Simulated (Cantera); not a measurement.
Standard-state values (1 bar) from the NASA 1993 polynomials, evaluated with Cantera. Values are per mole of reaction as written; species without (g) are pure solids or liquids, kept so even where they would boil at 1 bar.

Question: Between 300 and 773 K, where is each reaction favourable under standard conditions?
- 2 Hg + O₂(g) → 2 HgO
- C + O₂(g) → CO₂(g)
- 1.2 Ti + O₂(g) → 0.4 Ti₃O₅

Answer: 
- 2 Hg + O₂(g) → 2 HgO: ΔG° is -117 kJ at 300 K and -17 kJ at 773 K; it stays negative (K > 1). ΔH° is -173 kJ and ΔS° -201 J/K at 773 K.
- C + O₂(g) → CO₂(g): ΔG° is -394 kJ at 300 K and -396 kJ at 773 K; it stays negative (K > 1). ΔH° is -394 kJ and ΔS° 2 J/K at 773 K.
- 1.2 Ti + O₂(g) → 0.4 Ti₃O₅: ΔG° is -927 kJ at 300 K and -843 kJ at 773 K; it stays negative (K > 1). ΔH° is -974 kJ and ΔS° -170 J/K at 773 K.
